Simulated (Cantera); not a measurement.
Predominance diagram of B at 1075 K against the partial pressures of O₂ and N₂ (log10, bar). Standard-state values (1 bar) from the NASA 1993 polynomials, evaluated with Cantera. Candidates: B(s), BN(s), B₂O₃(l). Only these pure phases compete in this equilibrium. 

Q: Which phase is stable at these pairs, and which metal-bearing vapour leads over it? (-19.3, -21); (-8.1, -10.5); (-9.7, -7.5); (-12.9, -4.5); (-3.2, -4.5); (-1.6, -10.5); (-20.9, -7.5)

A: 
```json
[
 {"log p(O₂)": "-19.3", "log p(N₂)": "-21", "phase": "B₂O₃(l)", "chief vapour": "B₂O₃", "log p (bar)": "-10.0"},
 {"log p(O₂)": "-8.1", "log p(N₂)": "-10.5", "phase": "B₂O₃(l)", "chief vapour": "B₂O₃", "log p (bar)": "-10.0"},
 {"log p(O₂)": "-9.7", "log p(N₂)": "-7.5", "phase": "B₂O₃(l)", "chief vapour": "B₂O₃", "log p (bar)": "-10.0"},
 {"log p(O₂)": "-12.9", "log p(N₂)": "-4.5", "phase": "B₂O₃(l)", "chief vapour": "B₂O₃", "log p (bar)": "-10.0"},
 {"log p(O₂)": "-3.2", "log p(N₂)": "-4.5", "phase": "B₂O₃(l)", "chief vapour": "B₂O₃", "log p (bar)": "-10.0"},
 {"log p(O₂)": "-1.6", "log p(N₂)": "-10.5", "phase": "B₂O₃(l)", "chief vapour": "BO₂", "log p (bar)": "-9.9"},
 {"log p(O₂)": "-20.9", "log p(N₂)": "-7.5", "phase": "B₂O₃(l)", "chief vapour": "B₂O₃", "log p (bar)": "-10.0"}
]
```
